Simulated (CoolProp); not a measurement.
A single-stage vapour-compression cycle with the fluid: evaporating at 308.15 K (dew point), condensing at 369.15 K (bubble point), superheat 10 K, subcooling 2 K, compressor efficiency 0.6, no pressure losses. The same conditions are run with several fluids, on thermodynamics alone (safety and materials aside).

The numbers come from the reference Helmholtz-energy equation of state of each fluid (ammonia: Gao 2020; R1224YDZ: Akasaka 2023; diethyl ether: Thol 2014; CF3OCH3 (HFE-143m): Akasaka 2012; n-perfluorobutane: Gao 2022; R11: Jacobsen 1992) in CoolProp.

```json
[
 {"fluid": "ammonia", "cooling COP": "2.17", "pressure ratio": "4.28", "discharge temperature (K)": "493.3", "refrigerating effect (kJ/kg)": "838", "volumetric capacity (kJ/m³)": "8290"},
 {"fluid": "R1224YDZ", "cooling COP": "2.10", "pressure ratio": "5.12", "discharge temperature (K)": "383.4", "refrigerating effect (kJ/kg)": "94.1", "volumetric capacity (kJ/m³)": "1180"},
 {"fluid": "diethyl ether", "cooling COP": "2.25", "pressure ratio": "5.77", "discharge temperature (K)": "382.6", "refrigerating effect (kJ/kg)": "228", "volumetric capacity (kJ/m³)": "688"},
 {"fluid": "CF3OCH3 (HFE-143m)", "cooling COP": "1.59", "pressure ratio": "4.02", "discharge temperature (K)": "392.1", "refrigerating effect (kJ/kg)": "77.7", "volumetric capacity (kJ/m³)": "2670"},
 {"fluid": "n-perfluorobutane", "cooling COP": "0.933", "pressure ratio": "4.48", "discharge temperature (K)": "369.1", "refrigerating effect (kJ/kg)": "19.4", "volumetric capacity (kJ/m³)": "712"},
 {"fluid": "R11", "cooling COP": "2.44", "pressure ratio": "5.08", "discharge temperature (K)": "411.2", "refrigerating effect (kJ/kg)": "128", "volumetric capacity (kJ/m³)": "1030"}
]
```

The compression ends wet for: n-perfluorobutane.
